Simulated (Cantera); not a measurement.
**Premixed flame**

A freely propagating, adiabatic, planar premixed flame of C3H8 : O2 : N2 : H2O = 1 : 6.33 : 23.8 : 5.6 (molar parts), unburnt at 475 K and 900 Torr; multicomponent+Soret transport, grid criteria slope 0.08 and curve 0.16, no radiation.

Cantera simulation using GRI-Mech 3.0 (53 species, 325 reactions); the numbers are that mechanism's predictions, not measurements. GRI-Mech 3.0 was tuned for natural gas; its chemistry of propane as a main component is partial and can be far from experiment. Burning velocities carry a grid error of a few per cent, more on coarse grids.

| z (mm) | T (K) | u (m/s) | x C3H8 | x O2 | x H2O | x H2O2 | x HCO | x CH2O |
|---|---|---|---|---|---|---|---|---|
| -1.39 | 475 | 0.443 | 0.0272 | 0.172 | 0.152 | 4.03e-8 | <1e-8 | 2.23e-7 |
| -0.924 | 478 | 0.446 | 0.0272 | 0.172 | 0.152 | 4.84e-7 | <1e-8 | 3.86e-6 |
| -0.693 | 488 | 0.456 | 0.0273 | 0.171 | 0.153 | 2.02e-6 | <1e-8 | 2.09e-5 |
| -0.462 | 542 | 0.508 | 0.0273 | 0.167 | 0.156 | 1.04e-5 | <1e-8 | 0.000164 |
| -0.231 | 834 | 0.792 | 0.0218 | 0.141 | 0.175 | 4.01e-5 | 6.66e-8 | 0.00110 |
| -0.115 | 1148 | 1.11 | 0.00970 | 0.108 | 0.199 | 4.25e-5 | 2.86e-6 | 0.00140 |
| 0 | 1476 | 1.45 | 0.000388 | 0.0713 | 0.226 | 4.49e-6 | 1.99e-5 | 0.000469 |
| 0.115 | 1631 | 1.59 | 2.54e-7 | 0.0518 | 0.237 | 1.15e-6 | 3.26e-6 | 3.26e-5 |
| 0.231 | 1700 | 1.65 | <1e-8 | 0.0448 | 0.240 | 9.23e-7 | 1.50e-7 | 1.30e-6 |
| 0.462 | 1778 | 1.72 | <1e-8 | 0.0396 | 0.243 | 6.17e-7 | <1e-8 | <1e-8 |
| 0.924 | 1847 | 1.78 | <1e-8 | 0.0363 | 0.248 | 3.65e-7 | <1e-8 | <1e-8 |
| 1.85 | 1890 | 1.81 | <1e-8 | 0.0346 | 0.252 | 1.99e-7 | <1e-8 | <1e-8 |
| 3.70 | 1909 | 1.83 | <1e-8 | 0.0340 | 0.254 | 1.10e-7 | <1e-8 | <1e-8 |
x: mole fraction of selected species; z is measured from the peak of heat release.

laminar burning velocity: 44.3 cm/s
thermal thickness: 0.462 mm
peak x(H2O2): 4.63e-5
peak x(HCO): 2.00e-5
peak x(CH2O): 0.00144
grid points: 131
